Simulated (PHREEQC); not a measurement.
Part of a PHREEQC output (Pitzer model, pitzer.dat) (species under 1e-09 mol/kgw left out):

```
Initial solution 1.

-----------------------------Solution composition------------------------------

	Elements           Molality       Moles

	B                 3.571e-03   3.571e-03
	Ca                7.485e-03   7.485e-03
	Cl                4.964e-02   4.964e-02
	K                 2.177e-02   2.177e-02
	Mg                7.900e-03   7.900e-03
	Mn                7.645e-04   7.645e-04
	Na                7.264e-02   7.264e-02
	S(6)              4.060e-02   4.060e-02

----------------------------Description of solution----------------------------

                                       pH  =   2.730
                                       pe  =   4.000
    Specific Conductance (µS/cm,  25°C)  = 13008
                        Density (g/cm³)  =   1.00436
                               Volume (L)  =   1.00456
                        Activity of water  =   0.997
                 Ionic strength (mol/kgw)  =   1.836e-01
                       Mass of water (kg)  =   1.000e+00
                 Total alkalinity (eq/kg)  =  -4.722e-03
                       Temperature (°C)  =  25.00
                  Electrical balance (eq)  =   5.875e-04
 Percent error, 100*(Cat-|An|)/(Cat+|An|)  =   0.23
                               Iterations  =  10
                         Gamma iterations  =   3
                      Osmotic coefficient  =   0.84083
                         Density of water  =   0.99704
                                  Total H  = 1.110279e+02
                                  Total O  = 5.567932e+01

----------------------------Distribution of species----------------------------

                                                    MacInnes  MacInnes
                                MacInnes       Log       Log       Log    mole V
   Species          Molality    Activity  Molality  Activity     Gamma  cm³/mol

   H+              2.580e-03   1.862e-03    -2.588    -2.730    -0.142      0.00
   H2O             5.551e+01   9.969e-01     1.744    -0.001     0.000     18.07
B             3.571e-03
   B(OH)3          3.571e-03   3.537e-03    -2.447    -2.451    -0.004     39.23
   B(OH)4-         1.647e-09   1.092e-09    -8.783    -8.962    -0.179     (0)
Ca            7.485e-03
   Ca+2            7.485e-03   1.589e-03    -2.126    -2.799    -0.673    -17.24
Cl            4.964e-02
   Cl-             4.964e-02   3.591e-02    -1.304    -1.445    -0.141     18.44
K             2.177e-02
   K+              2.177e-02   1.576e-02    -1.662    -1.803    -0.140      9.33
Mg            7.900e-03
   Mg+2            7.900e-03   1.983e-03    -2.102    -2.703    -0.600    -20.95
Mn            7.645e-04
   Mn+2            7.645e-04   1.755e-04    -3.117    -3.756    -0.639    -17.62
Na            7.264e-02
   Na+             7.264e-02   5.363e-02    -1.139    -1.271    -0.132     -0.95
S(6)          4.060e-02
   SO4-2           3.846e-02   8.805e-03    -1.415    -2.055    -0.640     16.40
   HSO4-           2.142e-03   1.562e-03    -2.669    -2.806    -0.137     40.64

------------------------------Saturation indices-------------------------------

  Phase               SI** log IAP   log K(298 K,   1 atm)

  Arcanite         -3.78     -5.66   -1.88  K2SO4
  Bischofite      -10.19     -5.60    4.59  MgCl2:6H2O
  Borax           -19.36     -6.89   12.46  Na2(B4O5(OH)4):8H2O
  Boric_acid,s     -2.42     -2.45   -0.03  B(OH)3
  Brucite         -14.35    -25.23  -10.88  Mg(OH)2
  Carnallite      -13.27     -8.85    4.42  KMgCl3:6H2O
  Epsomite         -2.92     -4.77   -1.85  MgSO4:7H2O
  Glaserite        -6.99    -10.79   -3.80  NaK3(SO4)2
  Glauberite       -4.10     -9.45   -5.35  Na2Ca(SO4)2
  Goergeyite       -0.56    -29.93  -29.37  K2Ca5(SO4)6H2O
  Gypsum           -0.26     -4.86   -4.60  CaSO4:2H2O
  H2O(g)           -1.50     -0.00    1.50  H2O
  Halite           -4.30     -2.72    1.58  NaCl
  Hexahydrite      -3.20     -4.77   -1.57  MgSO4:6H2O
  K2B4O7:4H2O     -21.86     -7.95   13.91  K2B4O7:4H2O
  Kainite          -7.82     -8.01   -0.19  KMgClSO4:3H2O
  KB5O8:4H2O      -16.00    -11.33    4.67  KB5O8:4H2O
  Kieserite        -4.49     -4.76   -0.27  MgSO4:H2O
  Leonhardite      -3.88     -4.76   -0.89  MgSO4:4H2O
  Leonite          -6.44    -10.42   -3.98  K2Mg(SO4)2:4H2O
  MgCl2_2H2O      -20.15     -5.60   14.56  MgCl2:2H2O
  MgCl2_4H2O      -12.58     -5.60    6.98  MgCl2:4H2O
  Mirabilite       -3.37     -4.61   -1.24  Na2SO4:10H2O
  Misenite        -34.38    -45.19  -10.81  K8H6(SO4)7
  NaB5O8:5H2O     -16.69    -10.79    5.89  NaB5O8:5H2O
  NaBO2:4H2O      -10.56     -1.00    9.57  NaBO2:4H2O
  Pentahydrite     -3.48     -4.76   -1.28  MgSO4:5H2O
  Polyhalite       -6.39    -20.13  -13.74  K2MgCa2(SO4)4:2H2O
  Portlandite     -20.14    -25.33   -5.19  Ca(OH)2
  Schoenite        -6.10    -10.43   -4.33  K2Mg(SO4)2:6H2O
  Sylvite          -4.15     -3.25    0.90  KCl
  Syngenite        -4.09    -10.52   -6.43  K2Ca(SO4)2:H2O
  Thenardite       -4.30     -4.60   -0.30  Na2SO4

**For a gas, SI = log10(fugacity). Fugacity = pressure * phi / 1 atm.
  For ideal gases, phi = 1.
```

Question: What share of the S does its main species hold, and what mean charge does dissolved S carry?

Answer: SO4-2 holds 95 % of the S; over all its species the charge per S is -1.95.

Precipitation was switched off in this run. Species that the database lacks are ignored. Rows of some solids may be left out of the saturation table. The pe isn't typed and stays at its default of 4, so the indices of metals, sulfur and redox gases mean little.
